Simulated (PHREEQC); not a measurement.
Model water analysis in mg/L, 60 °C, pH 3.3, pe 12:

| constituent | mg/L |
|---|---|
| Na | 140 |
| K | 49.3 |
| Ca | 219 |
| Mg | 68.8 |
| Cl | 277 |
| S(6) as SO4 | 833 |
| Cu(2) | 7.11 |
| Ba | 2.75 |
| Fe(3) | 4.57 |

Valence states are taken as typed.

All values are PHREEQC results (ion-association model, phreeqc.dat), not measurements.

The ionic strength is 0.0310 mol/kgw. The specific conductance is 4390 µS/cm and the total alkalinity is -1.03 meq/kg. The charge-balance error is 0.4 %.

| species | molality | activity | log γ |
|---|---|---|---|
| Cl- | 0.00782 | 0.00653 | -0.079 |
| Na+ | 0.00600 | 0.00505 | -0.075 |
| SO4-2 | 0.00556 | 0.00280 | -0.298 |
| Ca+2 | 0.00414 | 0.00212 | -0.292 |
| Mg+2 | 0.00161 | 0.000838 | -0.284 |
| CaSO4 | 0.00132 | 0.00133 | 0.003 |

Precipitation was switched off in this run. Saturation is exceeded, for instance for Barite, Jarosite-K; the values hold only as long as no solid forms. Away from 25 °C the constants follow the database's enthalpies or fits; those with neither stay at their 25 °C values.
